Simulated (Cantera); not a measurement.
A freely propagating, adiabatic, planar premixed flame of C2H4 : O2 : N2 = 1 : 2.14 : 8.06 (molar parts), unburnt at 475 K and 5.20 bar; mixture-averaged transport, grid criteria slope 0.08 and curve 0.16, no radiation.

Model: GRI-Mech 3.0 (53 species, 325 reactions), integrated in Cantera. GRI-Mech 3.0 was tuned for natural gas; its chemistry of ethylene as a main component is partial and can be far from experiment. Burning velocities carry a grid error of a few per cent, more on coarse grids.

Q: Predict: laminar burning velocity; thermal thickness; peak x(O); peak x(OH).

A: 
| Property | Value |
|---|---|
| laminar burning velocity | 124 cm/s |
| thermal thickness | 0.0528 mm |
| peak x(O) | 0.000883 |
| peak x(OH) | 0.00452 |
